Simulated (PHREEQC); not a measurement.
Na2CO3 is added in steps, without added water, to 1 kg of water holding 0.052 mol/kgw NaHSO4, 0.25 mol/kgw CsI and 0.011 mol/kgw H3BO3, at 25 °C. Oxygen is held at 0.21 atm. The system is closed to CO2. Only these solids could form: Mirabilite, Nahcolite, Natron.

Base run: PHREEQC, ion-association model, wateq4f.dat. Each further column changes one thing. The table gives H2BO3- (mol/kgw).

| Na2CO3 added (mol) | base | all activity coefficients set to 1 | metal-ligand complexes left out | Debye-Hückel limiting law | Davies equation for every ion |
|---|---|---|---|---|---|
| 0 | 4.72e-10 | 3.14e-10 | 4.81e-10 | 6.39e-10 | 4.36e-10 |
| 0.02625 | 3.67e-7 | 3.15e-7 | 3.79e-7 | 3.35e-7 | 3.23e-7 |
| 0.0525 | 0.000746 | 0.000649 | 0.000857 | 0.000554 | 0.000681 |
| 0.07875 | 0.00663 | 0.00596 | 0.00781 | 0.00485 | 0.00634 |
| 0.105 | 0.00830 | 0.00761 | 0.00932 | 0.00651 | 0.00803 |
| 0.1313 | 0.00901 | 0.00835 | 0.00988 | 0.00733 | 0.00876 |
| 0.1575 | 0.00940 | 0.00877 | 0.0102 | 0.00780 | 0.00917 |
| 0.1925 | 0.00971 | 0.00911 | 0.0104 | 0.00818 | 0.00950 |
| 0.2188 | 0.00986 | 0.00928 | 0.0105 | 0.00837 | 0.00967 |
| 0.245 | 0.00998 | 0.00941 | 0.0106 | 0.00850 | 0.00979 |
| 0.2712 | 0.0101 | 0.00952 | 0.0106 | 0.00859 | 0.00988 |
| 0.2975 | 0.0101 | 0.00960 | 0.0107 | 0.00866 | 0.00996 |
| 0.3237 | 0.0102 | 0.00967 | 0.0107 | 0.00870 | 0.0100 |
| 0.35 | 0.0103 | 0.00973 | 0.0107 | 0.00874 | 0.0101 |

The ionic strength passes 0.7 mol/kgw, the rough limit of the ion-association models, in part of: base; all activity coefficients set to 1; metal-ligand complexes left out; Debye-Hückel limiting law; Davies equation for every ion.
